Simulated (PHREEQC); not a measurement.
PHREEQC input (ion-association model, wateq4f.dat):

```
SOLUTION_SPECIES
  PO4-3 + 3H+ = H3PO4  # constants of phreeqc.dat
    -log_k 21.721
    -delta_h -10.1 kJ
SOLUTION 1
  temp 40
  units mol/kgw
  pH 7 charge
  S(6) 0.0541
  K 0.018245
  P 4.5e-05
END
```

Output:

```
Initial solution 1.

-----------------------------Solution composition------------------------------

	Elements           Molality       Moles

	K                 1.824e-02   1.824e-02
	P                 4.500e-05   4.500e-05
	S(6)              5.410e-02   5.410e-02

----------------------------Description of solution----------------------------

                                       pH  =   1.378      Charge balance
                                       pe  =   4.000
                        Activity of water  =   0.998
                 Ionic strength (mol/kgw)  =   8.176e-02
                       Mass of water (kg)  =   1.000e+00
                 Total alkalinity (eq/kg)  =  -9.000e-02
                       Temperature (°C)  =  40.00
                  Electrical balance (eq)  =   2.776e-17
 Percent error, 100*(Cat-|An|)/(Cat+|An|)  =   0.00
                               Iterations  =  11
                                  Total H  = 1.111025e+02
                                  Total O  = 5.572280e+01

----------------------------Distribution of species----------------------------

                                               Log       Log       Log    mole V
   Species          Molality    Activity  Molality  Activity     Gamma  cm³/mol

   H+              5.051e-02   4.192e-02    -1.297    -1.378    -0.081      0.00
   OH-             8.834e-13   6.817e-13   -12.054   -12.166    -0.113     (0)
   H2O             5.551e+01   9.979e-01     1.744    -0.001     0.000     18.16
H(0)          2.118e-14
   H2              1.059e-14   1.079e-14   -13.975   -13.967     0.008     (0)
K             1.824e-02
   K+              1.742e-02   1.348e-02    -1.759    -1.870    -0.111     (0)
   KSO4-           8.212e-04   6.535e-04    -3.086    -3.185    -0.099     (0)
   KHPO4-          2.827e-13   2.250e-13   -12.549   -12.648    -0.099     (0)
O(0)          0.000e+00
   O2              0.000e+00   0.000e+00   -59.847   -59.839     0.008     (0)
P             4.500e-05
   H3PO4           3.830e-05   3.903e-05    -4.417    -4.409     0.008     (0)
   H2PO4-          6.701e-06   5.333e-06    -5.174    -5.273    -0.099     (0)
   HPO4-2          2.184e-11   8.557e-12   -10.661   -11.068    -0.407     (0)
   KHPO4-          2.827e-13   2.250e-13   -12.549   -12.648    -0.099     (0)
   PO4-3           1.008e-21   1.224e-22   -20.997   -21.912    -0.916     (0)
S(6)          5.410e-02
   HSO4-           3.945e-02   3.097e-02    -1.404    -1.509    -0.105     (0)
   SO4-2           1.383e-02   5.377e-03    -1.859    -2.269    -0.410     (0)
   KSO4-           8.212e-04   6.535e-04    -3.086    -3.185    -0.099     (0)

------------------------------Saturation indices-------------------------------

  Phase               SI** log IAP   log K(313 K,   1 atm)

  H2(g)           -10.76    -13.97   -3.21  H2
  H2O(g)           -1.14     -0.00    1.14  H2O
  O2(g)           -56.85    -59.84   -2.98  O2

**For a gas, SI = log10(fugacity). Fugacity = pressure * phi / 1 atm.
  For ideal gases, phi = 1.
```

Precipitation was switched off in this run. H3PO4, which wateq4f.dat lacks, is added to it with the constant of phreeqc.dat. At this temperature some constants are extrapolated from 25 °C, and those without enthalpy data are left unchanged. Rows of some solids may be left out of the saturation table. The pe isn't typed and stays at its default of 4, so the indices of metals, sulfur and redox gases mean little. Solids whose constants lack an enthalpy keep their 25 °C log K in the table.
